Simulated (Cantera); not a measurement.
A perfectly stirred reactor is fed with C2H6 : O2 : N2 = 0.0083 : 0.02 : 1 (molar parts), equivalence ratio 1.5, at 1.00 bar; it is held at 1500 K, and followed from long to short residence time.

Computed with Cantera and GRI-Mech 3.0 (53 species, 325 reactions). The temperature is held fixed by assumption; the heat of reaction is taken as removed at once.

x: mole fraction; the columns are a selection and need not sum to one.

```json
[
 {"τ (s)": "12", "x C2H6": "1.61e-6", "x O2": "6.27e-5", "x NO2": "1.19e-11", "x C2H2": "0.000482", "x H2O2": "2.58e-11", "x N2O": "3.57e-10", "x HCO": "1.36e-10"},
 {"τ (s)": "3.2", "x C2H6": "?", "x O2": "?", "x NO2": "2.74e-11", "x C2H2": "0.000544", "x H2O2": "6.80e-11", "x N2O": "?", "x HCO": "3.98e-10"},
 {"τ (s)": "0.87", "x C2H6": "6.32e-6", "x O2": "0.000203", "x NO2": "6.07e-11", "x C2H2": "0.000558", "x H2O2": "1.60e-10", "x N2O": "3.53e-9", "x HCO": "1.33e-9"},
 {"τ (s)": "0.24", "x C2H6": "?", "x O2": "?", "x NO2": "1.19e-10", "x C2H2": "0.000525", "x H2O2": "3.43e-10", "x N2O": "?", "x HCO": "?"},
 {"τ (s)": "0.065", "x C2H6": "1.89e-5", "x O2": "0.000584", "x NO2": "2.06e-10", "x C2H2": "0.000458", "x H2O2": "7.44e-10", "x N2O": "2.30e-8", "x HCO": "2.01e-8"},
 {"τ (s)": "0.018", "x C2H6": "3.60e-5", "x O2": "0.00108", "x NO2": "3.27e-10", "x C2H2": "0.000392", "x H2O2": "1.73e-9", "x N2O": "3.22e-8", "x HCO": "7.89e-8"},
 {"τ (s)": "0.0048", "x C2H6": "8.40e-5", "x O2": "0.00233", "x NO2": "4.84e-10", "x C2H2": "0.000386", "x H2O2": "4.85e-9", "x N2O": "2.52e-8", "x HCO": "2.95e-7"},
 {"τ (s)": "0.0013", "x C2H6": "0.000275", "x O2": "0.00568", "x NO2": "4.94e-10", "x C2H2": "0.000585", "x H2O2": "1.84e-8", "x N2O": "1.30e-8", "x HCO": "8.63e-7"}
]
```

Question: Some entries are withheld; supply them.

Answer: 
- 3.2, x C2H6: 3.44e-6
- 3.2, x O2: 0.000119
- 3.2, x N2O: 1.08e-9
- 0.24, x C2H6: 1.08e-5
- 0.24, x O2: 0.000338
- 0.24, x N2O: 1.05e-8
- 0.24, x HCO: 4.95e-9
